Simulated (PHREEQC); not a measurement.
PHREEQC input (ion-association model, wateq4f.dat):

```
SOLUTION_SPECIES
  PO4-3 + 3H+ = H3PO4  # constants of phreeqc.dat
    -log_k 21.721
    -delta_h -10.1 kJ
SOLUTION 1
  temp 25
  units mol/kgw
  pH 7 charge
  P 0.00098
  N(-3) 0.00025
  Cl 0.00026
  K 0.00026
END
```

Output:

```
Initial solution 1.

-----------------------------Solution composition------------------------------

	Elements           Molality       Moles

	Cl                2.600e-04   2.600e-04
	K                 2.600e-04   2.600e-04
	N(-3)             2.500e-04   2.500e-04
	P                 9.800e-04   9.800e-04

----------------------------Description of solution----------------------------

                                       pH  =   3.203      Charge balance
                                       pe  =   4.000
                        Activity of water  =   1.000
                 Ionic strength (mol/kgw)  =   1.160e-03
                       Mass of water (kg)  =   1.000e+00
                 Total alkalinity (eq/kg)  =  -7.300e-04
                       Temperature (°C)  =  25.00
                  Electrical balance (eq)  =   1.161e-15
 Percent error, 100*(Cat-|An|)/(Cat+|An|)  =   0.00
                               Iterations  =   9
                                  Total H  = 1.110161e+02
                                  Total O  = 5.551014e+01

----------------------------Distribution of species----------------------------

                                               Log       Log       Log    mole V
   Species          Molality    Activity  Molality  Activity     Gamma  cm³/mol

   H+              6.501e-04   6.269e-04    -3.187    -3.203    -0.016      0.00
   OH-             1.659e-11   1.597e-11   -10.780   -10.797    -0.017     (0)
   H2O             5.551e+01   1.000e+00     1.744    -0.000     0.000     18.07
Cl            2.600e-04
   Cl-             2.600e-04   2.502e-04    -3.585    -3.602    -0.017     (0)
H(0)          5.564e-18
   H2              2.782e-18   2.782e-18   -17.556   -17.556     0.000     (0)
K             2.600e-04
   K+              2.600e-04   2.502e-04    -3.585    -3.602    -0.017     (0)
   KHPO4-          4.348e-11   4.187e-11   -10.362   -10.378    -0.016     (0)
N(-3)         2.500e-04
   NH4+            2.500e-04   2.406e-04    -3.602    -3.619    -0.017     (0)
   NH3             2.187e-10   2.187e-10    -9.660    -9.660     0.000     (0)
O(0)          0.000e+00
   O2              0.000e+00   0.000e+00   -57.269   -57.269     0.000     (0)
P             9.800e-04
   H2PO4-          8.999e-04   8.666e-04    -3.046    -3.062    -0.016     (0)
   H3PO4           7.997e-05   7.999e-05    -4.097    -4.097     0.000     (0)
   HPO4-2          9.987e-08   8.582e-08    -7.001    -7.066    -0.066     (0)
   KHPO4-          4.348e-11   4.187e-11   -10.362   -10.378    -0.016     (0)
   PO4-3           8.679e-17   6.172e-17   -16.062   -16.210    -0.148     (0)

------------------------------Saturation indices-------------------------------

  Phase               SI** log IAP   log K(298 K,   1 atm)

  H2(g)           -14.41    -17.56   -3.15  H2
  H2O(g)           -1.51     -0.00    1.51  H2O
  NH3(g)          -11.43     -9.66    1.77  NH3
  O2(g)           -54.38    -57.27   -2.89  O2

**For a gas, SI = log10(fugacity). Fugacity = pressure * phi / 1 atm.
  For ideal gases, phi = 1.
```

No solid was allowed to form. Species that the database lacks are ignored. H3PO4, which wateq4f.dat lacks, is added to it with the constant of phreeqc.dat. Rows of some solids may be left out of the saturation table. The pe isn't typed and stays at its default of 4, so the indices of metals, sulfur and redox gases mean little.
